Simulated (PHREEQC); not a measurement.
PHREEQC input (ion-association model, wateq4f.dat):

```
SOLUTION 1
  temp 51
  units mol/kgw
  pH 7 charge
  S(6) 0.00041
  Ag 0.00082
  Br 8.1e-05
  K 8.1e-05
  N(5) 0.14
  Cu(2) 0.07
END
```

Output (species under 1e-08 mol/kgw left out):

```
Initial solution 1.

-----------------------------Solution composition------------------------------

	Elements           Molality       Moles

	Ag                8.200e-04   8.200e-04
	Br                8.100e-05   8.100e-05
	Cu(2)             7.000e-02   7.000e-02
	K                 8.100e-05   8.100e-05
	N(5)              1.400e-01   1.400e-01
	S(6)              4.100e-04   4.100e-04

----------------------------Description of solution----------------------------

                                       pH  =   3.976      Charge balance
                                       pe  =   4.000
                        Activity of water  =   0.996
                 Ionic strength (mol/kgw)  =   2.102e-01
                       Mass of water (kg)  =   1.000e+00
                 Total alkalinity (eq/kg)  =  -4.205e-17
                       Temperature (°C)  =  51.00
                  Electrical balance (eq)  =   7.058e-17
 Percent error, 100*(Cat-|An|)/(Cat+|An|)  =   0.00
                               Iterations  =   8
                                  Total H  = 1.110127e+02
                                  Total O  = 5.592799e+01

----------------------------Distribution of species----------------------------

                                               Log       Log       Log    mole V
   Species          Molality    Activity  Molality  Activity     Gamma  cm³/mol

   H+              1.340e-04   1.056e-04    -3.873    -3.976    -0.103      0.00
   H2O             5.551e+01   9.964e-01     1.744    -0.002     0.000     18.24
Ag            8.200e-04
   Ag+             7.250e-04   5.318e-04    -3.140    -3.274    -0.135     (0)
   AgBr            6.868e-05   7.209e-05    -4.163    -4.142     0.021     (0)
   AgNO3           2.468e-05   2.590e-05    -4.608    -4.587     0.021     (0)
   AgBr2-          8.407e-07   6.166e-07    -6.075    -6.210    -0.135     (0)
   AgSO4-          8.218e-07   6.028e-07    -6.085    -6.220    -0.135     (0)
Br            8.100e-05
   AgBr            6.868e-05   7.209e-05    -4.163    -4.142     0.021     (0)
   Br-             1.064e-05   7.801e-06    -4.973    -5.108    -0.135     (0)
   AgBr2-          8.407e-07   6.166e-07    -6.075    -6.210    -0.135     (0)
Cu(2)         7.000e-02
   Cu+2            6.963e-02   2.138e-02    -1.157    -1.670    -0.513     (0)
   CuSO4           2.331e-04   2.447e-04    -3.632    -3.611     0.021     (0)
   Cu2(OH)2+2      6.614e-05   1.914e-05    -4.180    -4.718    -0.538     (0)
   CuOH+           2.867e-06   2.018e-06    -5.543    -5.695    -0.153     (0)
   Cu(OH)2         3.792e-08   3.980e-08    -7.421    -7.400     0.021     (0)
K             8.100e-05
   K+              8.096e-05   5.641e-05    -4.092    -4.249    -0.157     (0)
   KSO4-           3.897e-08   2.859e-08    -7.409    -7.544    -0.135     (0)
N(5)          1.400e-01
   NO3-            1.400e-01   9.497e-02    -0.854    -1.022    -0.168     (0)
   AgNO3           2.468e-05   2.590e-05    -4.608    -4.587     0.021     (0)
S(6)          4.100e-04
   CuSO4           2.331e-04   2.447e-04    -3.632    -3.611     0.021     (0)
   SO4-2           1.748e-04   4.752e-05    -3.758    -4.323    -0.566     (0)
   HSO4-           1.268e-06   9.070e-07    -5.897    -6.042    -0.146     (0)
   AgSO4-          8.218e-07   6.028e-07    -6.085    -6.220    -0.135     (0)
   KSO4-           3.897e-08   2.859e-08    -7.409    -7.544    -0.135     (0)

------------------------------Saturation indices-------------------------------

  Phase               SI** log IAP   log K(324 K,   1 atm)

  Ag2O            -10.56      1.40   11.97  Ag2O
  AgMetal           4.75     -7.27  -12.03  Ag
  Antlerite        -1.72      6.57    8.29  Cu3(OH)4SO4
  Brochantite      -2.49     12.85   15.34  Cu4(OH)6SO4
  Bromyrite         2.70     -8.38  -11.08  AgBr
  Chalcanthite     -3.45     -6.00   -2.56  CuSO4:5H2O
  Cu(OH)2          -1.46      6.28    7.74  Cu(OH)2
  Cu2(OH)3NO3      -0.66      7.56    8.22  Cu2(OH)3NO3
  CuOCuSO4         -9.15      0.29    9.44  CuO:CuSO4
  CuSO4            -7.94     -5.99    1.94  CuSO4
  H2(g)           -15.95    -19.21   -3.25  H2
  H2O(g)           -0.89     -0.00    0.89  H2O
  Langite          -1.62     12.84   14.46  Cu4(OH)6SO4:H2O
  O2(g)           -43.22    -46.25   -3.03  O2
  Tenorite         -0.44      6.28    6.72  CuO

**For a gas, SI = log10(fugacity). Fugacity = pressure * phi / 1 atm.
  For ideal gases, phi = 1.
```

This is a speciation only: nothing precipitates in the calculation. The solution is supersaturated, for example in Bromyrite, so a real one may precipitate; this is no full list. Away from 25 °C the constants follow the database's enthalpies or fits; those with neither stay at their 25 °C values. Rows of some solids may be left out of the saturation table. The pe isn't typed and stays at its default of 4, so the indices of metals, sulfur and redox gases mean little. Solids whose constants lack an enthalpy keep their 25 °C log K in the table.
